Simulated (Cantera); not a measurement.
A closed system holds: 1 mol CHF3, 0.092 mol H2, equilibrated at 1075 K and 0.0180 bar.

These are equilibrium values from Cantera (NASA tables, ideal gas, pure condensed phases), not measurements of a reactor. Candidate condensed phases: C, C6H6, C7H8, C8H18; 95 gas species. Gases not in the tables: C2F6 and larger saturated fluorocarbons. Rates play no part.

Base state: HF 0.723, CF4 0.277 (mole fractions); condensed: C(graphite).

What changes in the equilibrium state with this change: temperature from 1075 K to 2175 K?


| species | before | after |
|---|---|---|
| HF | 0.723 | 0.639 |
| CF4 | 0.277 | 0.161 |
| CF2 | 2.27e-8 | 0.126 |
| F | 1.29e-9 | 0.0675 |
| CF | <1e-9 | 0.000691 |
| CF3 | 2.41e-8 | 0.00596 |
| C(graphite), mol | 0.546 | 0.457 |

What changes in the equilibrium state with this change: H2 from 0.092 to 0.32 mol?


| species | before | after |
|---|---|---|
| HF | 0.723 | 0.828 |
| CF4 | 0.277 | 0.172 |
| C(graphite), mol | 0.546 | 0.660 |
